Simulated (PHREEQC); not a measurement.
# Leach liquor: speciation

Dissolve 0.0015 mol H2SO4, 0.11 mol ZnSO4 and 0.001 mol MgSO4 per kg of water at 51 °C. Closed to the air; pH follows from the charge balance.

Computed with PHREEQC (ion-association model, wateq4f.dat).

Task: Give the saturation index SI = log(IAP/K) of Epsomite (MgSO4:7H2O), Zincite(c) (ZnO), Goslarite (ZnSO4:7H2O), before anything precipitates. Which could form?

Result: Epsomite -3.88; Zincite(c) -5.41; Goslarite -2.01. All of them are undersaturated. (pH 3.12.)

Away from 25 °C the constants follow the database's enthalpies or fits; those with neither stay at their 25 °C values.
